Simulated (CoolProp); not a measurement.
The fluid at 359.67 K and 6.53 MPa is throttled through a valve to 0.305 MPa with no heat exchange. The same conditions are run with several fluids, on thermodynamics alone (safety and materials aside).

Computed with CoolProp (reference Helmholtz-energy equation of state of each fluid (carbonyl sulfide: Lemmon 2006; dodecamethylcyclohexasiloxane (D6): Colonna 2008; tetrahydrofuran: Fiedler 2023; n-dodecane: Lemmon 2004; R236FA: Pan 2012)).

```csv
fluid,temperature change (K),final phase,final density (kg/m³)
carbonyl sulfide,-109.7,"two-phase, vapour fraction 0.536",17.4
dodecamethylcyclohexasiloxane (D6),+2.3,liquid,899
tetrahydrofuran,+1.9,liquid,809
n-dodecane,+2.3,liquid,699
R236FA,-58.0,"two-phase, vapour fraction 0.525",38.7
```
